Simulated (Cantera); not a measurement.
Feed: 1 mol HF, 0.75 mol SO2, 0.94 mol O2, at 160 bar.

Cantera equilibrium calculation (NASA polynomials, part measured and part estimated; ideal gas, pure solids and liquids). Candidate condensed phases: H2O, H2SO4, S; 43 gas species. The ideal-gas law is rough above about 30 bar. The tables' values for SOF2 are old estimates; treat these amounts as uncertain. The numbers say what is thermodynamically allowed, not how fast it happens. All values below are at 2473 K.

Base state: HF 0.370, O2 0.347, SO2 0.275, SO3 0.00397, F 0.00158, H2O 0.000923, O 0.000590, OH 0.000407 (mole fractions); condensed: gas only.

Task: What changes in the equilibrium state with this change: pressure from 160 bar to 29.0 bar?

Result: 
```
species    before     after
-------  --------  --------
HF          0.370     0.369
O2          0.347     0.347
SO2         0.275     0.276
SO3       0.00397   0.00170
SO2F2    0.000227   1.74e-5
H2F2     0.000133   2.40e-5
SOF2     0.000106   1.92e-5
SO       0.000175  0.000414
O        0.000590   0.00139
```

Task: What changes in the equilibrium state with this change: pressure from 160 bar to 0.100 bar?

Result: 
```tsv
species	before	after
HF	0.370	0.358
O2	0.347	0.333
SO2	0.275	0.267
O	0.000590	0.0231
SO2F2	0.000227	1.79e-9
SOF2	0.000106	3.42e-8
H2F2	0.000133	7.80e-8
S	2.85e-8	4.62e-5
```
